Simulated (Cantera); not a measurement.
# Dilute partial oxidation

A perfectly stirred reactor is fed with C2H6 : O2 : N2 = 0.016 : 0.0046 : 1 (molar parts), equivalence ratio 12, at 3750 Torr; it is held at 1425 K, and followed from long to short residence time.

Model: GRI-Mech 3.0 (53 species, 325 reactions), integrated in Cantera. GRI-Mech 3.0 stops at C3 and has no aromatics, soot or wall deposition, so with more carbon than oxygen in the feed, carbon stays in small species such as C2H2 where larger ones or solid carbon would form.

```tsv
τ (s)	x C2H6	x O2	x NO	x O	x C2H	x CO	x CH3
27	4.01e-6	6.81e-6	1.56e-11	1.15e-11	2.35e-10	0.00587	2.41e-6
6.6	1.05e-5	2.39e-5	6.15e-11	4.76e-11	2.96e-10	0.00528	3.78e-6
1.6	2.82e-5	6.54e-5	2.07e-10	1.93e-10	4.44e-10	0.00509	6.00e-6
0.41	6.60e-5	0.000137	5.31e-10	7.09e-10	7.55e-10	0.00508	9.00e-6
0.10	0.000152	0.000264	1.20e-9	2.66e-9	1.37e-9	0.00503	1.36e-5
0.025	0.000349	0.000485	2.39e-9	9.61e-9	2.35e-9	0.00484	2.12e-5
0.0062	0.000851	0.000874	4.10e-9	3.40e-8	3.60e-9	0.00436	3.48e-5
0.0015	0.00223	0.00160	5.36e-9	1.12e-7	4.38e-9	0.00327	5.88e-5
0.00038	0.00572	0.00293	3.10e-9	2.29e-7	3.00e-9	0.00141	9.03e-5
```
x: mole fraction; the columns are a selection and need not sum to one.
